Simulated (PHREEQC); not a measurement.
0.035 mol of Pyrite (FeS2) reacts with 1 kg of water holding 0.008 mol/kgw NaOH at 25 °C by the database's rate law, with log area 0.9 (m² per mol), exponents 0.67, 0.5 (O2) and -0.11 (H+). O2 is buffered at 0.21 atm. CO2 from the air is kept out. Only these solids could form: Fe(OH)3(a).

Computed with PHREEQC (ion-association model, phreeqc.dat).

| time (s) | pH | dissolved Fe (mol/kgw) | dissolved S (mol/kgw) | Fe(OH)3(a) (mol) |
|---|---|---|---|---|
| 1000 | 11.86 | 5.86e-7 | 1.17e-6 | 0 |
| 2510 | 11.86 | 1.47e-6 | 2.94e-6 | 0 |
| 3980 | 11.86 | 2.33e-6 | 4.66e-6 | 0 |
| 6310 | 11.86 | 3.70e-6 | 7.39e-6 | 0 |
| 15800 | 11.85 | 9.25e-6 | 1.85e-5 | 0 |
| 39800 | 11.85 | 1.52e-5 | 4.66e-5 | 8.10e-6 |
| 63100 | 11.85 | 1.51e-5 | 7.38e-5 | 2.18e-5 |
| 100000 | 11.84 | 1.49e-5 | 0.000117 | 4.35e-5 |
| 251000 | 11.82 | 1.42e-5 | 0.000292 | 0.000132 |
| 631000 | 11.77 | 1.26e-5 | 0.000728 | 0.000352 |
| 1000000 | 11.71 | 1.10e-5 | 0.00114 | 0.000561 |

Fe(OH)3(a) from time = 39800 s (pH 11.85).

Species that the database lacks are ignored.
